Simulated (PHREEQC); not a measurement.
PHREEQC input (ion-association model, phreeqc.dat):

```
SOLUTION 1
  temp 90
  units mmol/kgw
  pH 7 charge
  N(5) 1.44
  Pb 0.72
  Br 3.7
  K 3.7
END
```

Output (species under 1e-08 mol/kgw left out):

```
Initial solution 1.

-----------------------------Solution composition------------------------------

	Elements           Molality       Moles

	Br                3.700e-03   3.700e-03
	K                 3.700e-03   3.700e-03
	N(5)              1.440e-03   1.440e-03
	Pb                7.200e-04   7.200e-04

----------------------------Description of solution----------------------------

                                       pH  =   5.554      Charge balance
                                       pe  =   4.000
    Specific Conductance (µS/cm,  90°C)  = 1894
                        Density (g/cm³)  =   0.96581
                               Volume (L)  =   1.03610
                        Activity of water  =   1.000
                 Ionic strength (mol/kgw)  =   5.479e-03
                       Mass of water (kg)  =   1.000e+00
                 Total alkalinity (eq/kg)  =   2.968e-16
                       Temperature (°C)  =  90.00
                  Electrical balance (eq)  =   3.752e-15
 Percent error, 100*(Cat-|An|)/(Cat+|An|)  =   0.00
                               Iterations  =   9
                                  Total H  = 1.110124e+02
                                  Total O  = 5.551054e+01

----------------------------Distribution of species----------------------------

                                               Log       Log       Log    mole V
   Species          Molality    Activity  Molality  Activity     Gamma  cm³/mol

   H+              3.029e-06   2.793e-06    -5.519    -5.554    -0.035      0.00
   OH-             1.545e-07   1.410e-07    -6.811    -6.851    -0.040     -5.13
   H2O             5.551e+01   9.998e-01     1.744    -0.000     0.000     18.66
Br            3.700e-03
   Br-             3.518e-03   3.207e-03    -2.454    -2.494    -0.040     24.41
   PbBr+           1.813e-04   1.656e-04    -3.742    -3.781    -0.039     (0)
   PbBr2           1.039e-07   1.041e-07    -6.983    -6.983     0.001     (0)
K             3.700e-03
   K+              3.700e-03   3.377e-03    -2.432    -2.472    -0.040     10.05
N(5)          1.440e-03
   NO3-            1.432e-03   1.305e-03    -2.844    -2.884    -0.040     32.33
   PbNO3+          7.766e-06   7.093e-06    -5.110    -5.149    -0.039     (0)
Pb            7.200e-04
   Pb+2            5.279e-04   3.674e-04    -3.277    -3.435    -0.157    -16.96
   PbBr+           1.813e-04   1.656e-04    -3.742    -3.781    -0.039     (0)
   PbNO3+          7.766e-06   7.093e-06    -5.110    -5.149    -0.039     (0)
   PbOH+           2.808e-06   2.565e-06    -5.552    -5.591    -0.039     (0)
   PbBr2           1.039e-07   1.041e-07    -6.983    -6.983     0.001     (0)
   Pb2OH+3         4.769e-08   2.109e-08    -7.322    -7.676    -0.354     (0)

------------------------------Saturation indices-------------------------------

  Phase               SI** log IAP   log K(363 K,   1 atm)

  H2(g)           -19.37    -22.49   -3.12  H2
  H2O(g)           -0.16     -0.00    0.16  H2O
  O2(g)           -27.07    -30.18   -3.11  O2
  Pb(OH)2           1.36      7.67    6.31  Pb(OH)2

**For a gas, SI = log10(fugacity). Fugacity = pressure * phi / 1 atm.
  For ideal gases, phi = 1.
```

No solid was allowed to form. Saturation is exceeded, for instance for Pb(OH)2; the values hold only as long as no solid forms. Away from 25 °C the constants follow the database's enthalpies or fits; those with neither stay at their 25 °C values. Rows of some solids may be left out of the saturation table. The pe isn't typed and stays at its default of 4, so the indices of metals, sulfur and redox gases mean little. Solids whose constants lack an enthalpy keep their 25 °C log K in the table.
